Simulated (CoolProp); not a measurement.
A single-stage vapour-compression cycle with CF3OCH3 (HFE-143m): evaporating at 287.15 K (dew point), condensing at 329.15 K (bubble point), superheat 2 K, subcooling 5 K, compressor efficiency 0.65, no pressure losses. Each further row changes one setting.

Values from CoolProp's reference Helmholtz-energy equation of state, Akasaka 2012.

| case | cooling COP | pressure ratio | discharge temperature (K) | refrigerating effect (kJ/kg) | volumetric capacity (kJ/m³) |
|---|---|---|---|---|---|
| as stated | (withheld) | 3.16 | 341.6 | 133 | 2600 |
| evaporating temperature 292.15 K | (withheld) | (withheld) | (withheld) | 137 | (withheld) |
| condensing temperature 324.15 K | 4.23 | 2.80 | 335.8 | 141 | 2750 |
| subcooling 10 K | 3.79 | 3.16 | 341.6 | 141 | 2750 |
| superheat 12 K | 3.64 | 3.16 | (withheld) | 144 | 2650 |
| compressor efficiency 0.55 | 3.03 | 3.16 | (withheld) | 133 | 2600 |

Problem. Fill in the missing entries.

Solution. 
- as stated, cooling COP: 3.58
- evaporating temperature 292.15 K, cooling COP: 4.25
- evaporating temperature 292.15 K, pressure ratio: 2.71
- evaporating temperature 292.15 K, discharge temperature (K): 340.0
- evaporating temperature 292.15 K, volumetric capacity (kJ/m³): 3100
- superheat 12 K, discharge temperature (K): 351.8
- compressor efficiency 0.55, discharge temperature (K): 347.0
